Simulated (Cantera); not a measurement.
A freely propagating, adiabatic, planar premixed flame of C2H4 : O2 : N2 = 0.76 : 3.19 : 12 (molar parts), equivalence ratio 0.71, unburnt at 375 K and 0.760 atm; mixture-averaged transport, grid criteria slope 0.08 and curve 0.16, no radiation.

Computed with Cantera and GRI-Mech 3.0 (53 species, 325 reactions). GRI-Mech 3.0 was tuned for natural gas; its chemistry of ethylene as a main component is partial and can be far from experiment. Burning velocities carry a grid error of a few per cent, more on coarse grids.

Question: Predict: laminar burning velocity; thermal thickness; peak x(H); peak x(CO); peak x(HCN); peak x(C2H6).

Answer: 
```json
{
  "laminar_burning_velocity": "81.7 cm/s",
  "thermal_thickness": "0.391 mm",
  "peak x(H)": "0.00565",
  "peak x(CO)": "0.0541",
  "peak x(HCN)": "3.16e-7",
  "peak x(C2H6)": "0.000165"
}
```
